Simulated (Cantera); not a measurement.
Feed: 1 mol CCl₄, 0.18 mol H₂, at 1973 K and 0.0133 bar.

Method: chemical equilibrium by Gibbs-energy minimisation in Cantera with the NASA 1993 tables (ideal gas, pure condensed phases). Candidate condensed phases: C, C₆H₆, C₇H₈, C₈H₁₈; 91 gas species. The numbers say what is thermodynamically allowed, not how fast it happens.

Base state: Cl 0.884, HCl 0.0921, Cl₂ 0.0236, C₂Cl₂ 1.30e-5, H 1.06e-5 (mole fractions); condensed: C(graphite).

Q: What changes in the equilibrium state with this change: H₂ from 0.18 to 0.091 mol?

A: 
```csv
species,before,after
Cl,0.884,0.927
HCl,0.0921,0.0467
Cl₂,0.0236,0.0260
H,1.06e-5,5.14e-6
C₂Cl₂,1.30e-5,1.43e-5
"C(graphite), mol",1.000,1.000
```

Q: What changes in the equilibrium state with this change: CCl₄ replaced by CF₄?

A: 
```csv
species,before,after
CF₄,0,0.643
HF,0,0.270
CF₂,0,0.0617
Cl,0.884,0
HCl,0.0921,0
Cl₂,0.0236,0
F,0,0.0199
CF₃,0,0.00510
CF,0,8.05e-5
C₂Cl₂,1.30e-5,0
H,1.06e-5,6.83e-7
"C(graphite), mol",1.000,0.0537
```
Gases not in the tables: C₂F₆ and larger saturated fluorocarbons.

Q: What changes in the equilibrium state with this change: temperature from 1973 K to 2848.15 K?

A: 
```json
[
 {"species": "Cl", "before": "0.884", "after": "0.909"},
 {"species": "HCl", "before": "0.0921", "after": "0.0549"},
 {"species": "H", "before": "1.06e-5", "after": "0.0291"},
 {"species": "Cl₂", "before": "0.0236", "after": "0.000208"},
 {"species": "C₃", "before": "1.06e-9", "after": "0.00424"},
 {"species": "C", "before": "1.27e-9", "after": "0.000829"},
 {"species": "C₂", "before": "<1e-9", "after": "0.000418"},
 {"species": "C(graphite), mol", "before": "1.000", "after": "0.937"}
]
```
The tables' values for CCl are old estimates; treat these amounts as uncertain.
